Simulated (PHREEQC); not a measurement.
PHREEQC input (ion-association model, wateq4f.dat):

```
SOLUTION 1
  temp 25
  units mmol/kgw
  pH 7 charge
  C(4) 2.3
  K 4.6
  N(5) 51
  Fe(3) 17
END
```

Output (species under 1e-08 mol/kgw left out):

```
Initial solution 1.

-----------------------------Solution composition------------------------------

	Elements           Molality       Moles

	C(4)              2.300e-03   2.300e-03
	Fe(3)             1.700e-02   1.700e-02
	K                 4.600e-03   4.600e-03
	N(5)              5.100e-02   5.100e-02

----------------------------Description of solution----------------------------

                                       pH  =   2.272      Charge balance
                                       pe  =   4.000
                        Activity of water  =   0.999
                 Ionic strength (mol/kgw)  =   9.465e-02
                       Mass of water (kg)  =   1.000e+00
                 Total alkalinity (eq/kg)  =  -2.940e-02
                       Total CO2 (mol/kg)  =   2.300e-03
                       Temperature (°C)  =  25.00
                  Electrical balance (eq)  =   1.464e-12
 Percent error, 100*(Cat-|An|)/(Cat+|An|)  =   0.00
                               Iterations  =  11
                                  Total H  = 1.110299e+02
                                  Total O  = 5.567487e+01

----------------------------Distribution of species----------------------------

                                               Log       Log       Log    mole V
   Species          Molality    Activity  Molality  Activity     Gamma  cm³/mol

   H+              6.457e-03   5.344e-03    -2.190    -2.272    -0.082      0.00
   H2O             5.551e+01   9.987e-01     1.744    -0.001     0.000     18.07
C(4)          2.300e-03
   CO2             2.300e-03   2.350e-03    -2.638    -2.629     0.009     (0)
   HCO3-           2.468e-07   1.954e-07    -6.608    -6.709    -0.102     (0)
Fe(3)         1.700e-02
   Fe+3            6.494e-03   1.183e-03    -2.187    -2.927    -0.740     (0)
   FeOH+2          3.728e-03   1.427e-03    -2.429    -2.845    -0.417     (0)
   Fe2(OH)2+4      2.674e-03   5.483e-05    -2.573    -4.261    -1.688     (0)
   Fe3(OH)4+5      4.394e-04   1.012e-06    -3.357    -5.995    -2.638     (0)
   Fe(OH)2+        1.116e-04   8.832e-05    -3.952    -4.054    -0.102     (0)
K             4.600e-03
   K+              4.600e-03   3.534e-03    -2.337    -2.452    -0.114     (0)
N(5)          5.100e-02
   NO3-            5.100e-02   3.865e-02    -1.292    -1.413    -0.120     (0)

------------------------------Saturation indices-------------------------------

  Phase               SI** log IAP   log K(298 K,   1 atm)

  CO2(g)           -1.16     -2.63   -1.47  CO2
  Fe(OH)3(a)       -1.00      3.89    4.89  Fe(OH)3
  Goethite          4.89      3.89   -1.00  FeOOH
  H2(g)           -12.54    -15.69   -3.15  H2
  H2O(g)           -1.51     -0.00    1.51  H2O
  Hematite         11.78      7.78   -4.01  Fe2O3
  Maghemite         1.39      7.78    6.39  Fe2O3
  O2(g)           -58.10    -60.99   -2.89  O2

**For a gas, SI = log10(fugacity). Fugacity = pressure * phi / 1 atm.
  For ideal gases, phi = 1.
```

Precipitation was switched off in this run. Examples of supersaturated solids here: Hematite (slow to form), Goethite (slow to form). Others may be too. Rows of some solids may be left out of the saturation table. The pe isn't typed and stays at its default of 4, so the indices of metals, sulfur and redox gases mean little.
